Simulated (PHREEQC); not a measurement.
PHREEQC input (ion-association model, wateq4f.dat):

```
SOLUTION 1
  temp 15
  units mmol/kgw
  pH 7 charge
  Cl 12.4
  Cu(2) 6.2
  B 0.19
  F 0.64
  Br 1.3
  Li 1.3
END
```

Output (species under 1e-10 mol/kgw left out):

```
Initial solution 1.

-----------------------------Solution composition------------------------------

	Elements           Molality       Moles

	B                 1.900e-04   1.900e-04
	Br                1.300e-03   1.300e-03
	Cl                1.240e-02   1.240e-02
	Cu(2)             6.200e-03   6.200e-03
	F                 6.400e-04   6.400e-04
	Li                1.300e-03   1.300e-03

----------------------------Description of solution----------------------------

                                       pH  =   3.395      Charge balance
                                       pe  =   4.000
                        Activity of water  =   1.000
                 Ionic strength (mol/kgw)  =   2.015e-02
                       Mass of water (kg)  =   1.000e+00
                 Total alkalinity (eq/kg)  =  -6.400e-04
                       Temperature (°C)  =  15.00
                  Electrical balance (eq)  =   1.059e-16
 Percent error, 100*(Cat-|An|)/(Cat+|An|)  =   0.00
                               Iterations  =  10
                                  Total H  = 1.110136e+02
                                  Total O  = 5.550679e+01

----------------------------Distribution of species----------------------------

                                               Log       Log       Log    mole V
   Species          Molality    Activity  Molality  Activity     Gamma  cm³/mol

   H+              4.523e-04   4.029e-04    -3.345    -3.395    -0.050      0.00
   H2O             5.551e+01   9.996e-01     1.744    -0.000     0.000     18.03
B             1.900e-04
   H3BO3           1.893e-04   1.902e-04    -3.723    -3.721     0.002     (0)
   BF2(OH)2-       4.709e-07   4.065e-07    -6.327    -6.391    -0.064     (0)
   BF3OH-          9.296e-08   8.026e-08    -7.032    -7.096    -0.064     (0)
   BF4-            5.720e-08   4.938e-08    -7.243    -7.306    -0.064     (0)
   BF(OH)3-        2.910e-08   2.512e-08    -7.536    -7.600    -0.064     (0)
   H2BO3-          2.605e-10   2.249e-10    -9.584    -9.648    -0.064     (0)
Br            1.300e-03
   Br-             1.300e-03   1.134e-03    -2.886    -2.945    -0.059     (0)
Cl            1.240e-02
   Cl-             1.233e-02   1.071e-02    -1.909    -1.970    -0.061     (0)
   CuCl+           7.286e-05   6.345e-05    -4.138    -4.198    -0.060     (0)
   CuCl2           3.248e-07   3.264e-07    -6.488    -6.486     0.002     (0)
Cu(2)         6.200e-03
   Cu+2            6.101e-03   3.652e-03    -2.215    -2.437    -0.223     (0)
   CuCl+           7.286e-05   6.345e-05    -4.138    -4.198    -0.060     (0)
   CuF+            2.561e-05   2.234e-05    -4.592    -4.651    -0.059     (0)
   CuCl2           3.248e-07   3.264e-07    -6.488    -6.486     0.002     (0)
   CuOH+           1.041e-07   9.061e-08    -6.983    -7.043    -0.060     (0)
   Cu2(OH)2+2      2.221e-09   1.286e-09    -8.653    -8.891    -0.237     (0)
   Cu(OH)2         4.675e-10   4.697e-10    -9.330    -9.328     0.002     (0)
F             6.400e-04
   F-              4.257e-04   3.697e-04    -3.371    -3.432    -0.061     (0)
   HF              1.864e-04   1.873e-04    -3.730    -3.727     0.002     (0)
   CuF+            2.561e-05   2.234e-05    -4.592    -4.651    -0.059     (0)
   BF2(OH)2-       4.709e-07   4.065e-07    -6.327    -6.391    -0.064     (0)
   HF2-            2.795e-07   2.427e-07    -6.554    -6.615    -0.061     (0)
   H2F2            1.294e-07   1.300e-07    -6.888    -6.886     0.002     (0)
   BF3OH-          9.296e-08   8.026e-08    -7.032    -7.096    -0.064     (0)
   BF4-            5.720e-08   4.938e-08    -7.243    -7.306    -0.064     (0)
   BF(OH)3-        2.910e-08   2.512e-08    -7.536    -7.600    -0.064     (0)
Li            1.300e-03
   Li+             1.300e-03   1.143e-03    -2.886    -2.942    -0.056     (0)

------------------------------Saturation indices-------------------------------

  Phase               SI** log IAP   log K(288 K,   1 atm)

  Atacamite        -4.48      3.34    7.82  Cu2(OH)3Cl
  Cu(OH)2          -4.68      4.35    9.03  Cu(OH)2
  CuF2             -9.02     -9.30   -0.28  CuF2
  CuF2:2H2O        -4.85     -9.30   -4.46  CuF2:2H2O
  H2(g)           -14.79    -17.89   -3.11  H2
  H2O(g)           -1.78     -0.00    1.78  H2O
  Melanothallite  -10.42     -6.38    4.04  CuCl2
  O2(g)           -57.12    -59.93   -2.81  O2
  Tenorite         -3.66      4.35    8.01  CuO

**For a gas, SI = log10(fugacity). Fugacity = pressure * phi / 1 atm.
  For ideal gases, phi = 1.
```

No solid was allowed to form. Complexes and solids missing from the database can't appear. Real BF4- forms and hydrolyses slowly; the run takes it at equilibrium. Rows of some solids may be left out of the saturation table. The pe isn't typed and stays at its default of 4, so the indices of metals, sulfur and redox gases mean little. Solids whose constants lack an enthalpy keep their 25 °C log K in the table.
